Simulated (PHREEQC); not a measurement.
Part of a PHREEQC output (ion-association model, phreeqc.dat) (species under 1e-09 mol/kgw left out):

```
Initial solution 1.

-----------------------------Solution composition------------------------------

	Elements           Molality       Moles

	F                 1.770e-01   1.770e-01
	K                 3.000e-03   3.000e-03
	N(-3)             3.200e-02   3.200e-02
	Si                1.600e-02   1.600e-02

----------------------------Description of solution----------------------------

                                       pH  =   2.305      Charge balance
                                       pe  =   4.000
    Specific Conductance (µS/cm,  55°C)  = 7624
                        Density (g/cm³)  =   0.98796
                               Volume (L)  =   1.01683
                        Activity of water  =   0.998
                 Ionic strength (mol/kgw)  =   5.689e-02
                       Mass of water (kg)  =   1.000e+00
                 Total alkalinity (eq/kg)  =  -1.420e-01
                       Temperature (°C)  =  55.00
                  Electrical balance (eq)  =   1.243e-13
 Percent error, 100*(Cat-|An|)/(Cat+|An|)  =   0.00
                               Iterations  =   9
                                  Total H  = 1.112184e+02
                                  Total O  = 5.550622e+01

----------------------------Distribution of species----------------------------

                                               Log       Log       Log    mole V
   Species          Molality    Activity  Molality  Activity     Gamma  cm³/mol

   H+              5.890e-03   4.955e-03    -2.230    -2.305    -0.075      0.00
   H2O             5.551e+01   9.977e-01     1.744    -0.001     0.000     18.28
F             1.770e-01
   HF              7.003e-02   7.095e-02    -1.155    -1.149     0.006     13.45
   SiF6-2          1.600e-02   6.846e-03    -1.796    -2.165    -0.369     44.06
   F-              6.806e-03   5.396e-03    -2.167    -2.268    -0.101     -1.38
   HF2-            2.084e-03   1.675e-03    -2.681    -2.776    -0.095     22.88
K             3.000e-03
   K+              3.000e-03   2.383e-03    -2.523    -2.623    -0.100      9.87
N(-3)         3.200e-02
   NH4+            3.200e-02   2.499e-02    -1.495    -1.602    -0.107     18.47
   NH3             1.930e-08   1.955e-08    -7.714    -7.709     0.006     24.85
Si            1.600e-02
   SiF6-2          1.600e-02   6.846e-03    -1.796    -2.165    -0.369     44.06
   H4SiO4          3.653e-09   3.701e-09    -8.437    -8.432     0.006     50.28

------------------------------Saturation indices-------------------------------

  Phase               SI** log IAP   log K(328 K,   1 atm)

  Chalcedony       -5.19     -8.43   -3.23  SiO2
  H2(g)           -12.74    -15.88   -3.14  H2
  H2O(g)           -0.81     -0.00    0.81  H2O
  NH3(g)           -8.95     -7.71    1.24  NH3
  O2(g)           -48.78    -51.83   -3.05  O2
  Quartz           -4.85     -8.43   -3.58  SiO2
  SiO2(a)          -5.94     -8.43   -2.49  SiO2

**For a gas, SI = log10(fugacity). Fugacity = pressure * phi / 1 atm.
  For ideal gases, phi = 1.
```

Question: What share of the F does its main species hold, and what mean charge does dissolved F carry?

Answer: SiF6-2 holds 54 % of the F; over all its species the charge per F is -0.23.

No solid was allowed to form. Constants without temperature data keep their 25 °C values here. SiF6-2 is the database's only silicon fluoride. Rows of some solids may be left out of the saturation table. The pe isn't typed and stays at its default of 4, so the indices of metals, sulfur and redox gases mean little. The printed conductance leaves out ions that have no diffusion coefficient in the database. Solids whose constants lack an enthalpy keep their 25 °C log K in the table.
